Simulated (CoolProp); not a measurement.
The fluid at 249.55 K and 0.065 MPa is throttled through a valve to 0.0195 MPa with no heat exchange. The same conditions are run with several fluids, on thermodynamics alone (safety and materials aside).

The numbers come from the reference Helmholtz-energy equation of state of each fluid (R1234ze(E): Thol 2016; propane: Lemmon 2009; normal hydrogen: Leachman 2009; ammonia: Gao 2020; R404A: Lemmon 2003) in CoolProp. Blends and air are pseudo-pure fits.

| fluid | temperature change (K) | final density (kg/m³) |
|---|---|---|
| R1234ze(E) | -1.6 | ___ |
| propane | -1.3 | 0.419 |
| normal hydrogen | +0.0 | 0.0189 |
| ammonia | ___ | 0.163 |
| R404A | ___ | 0.929 |

Question: Some entries are withheld; supply them.

Answer: 
- R1234ze(E), final density (kg/m³): 1.09
- ammonia, temperature change (K): -2.8
- R404A, temperature change (K): -1.5
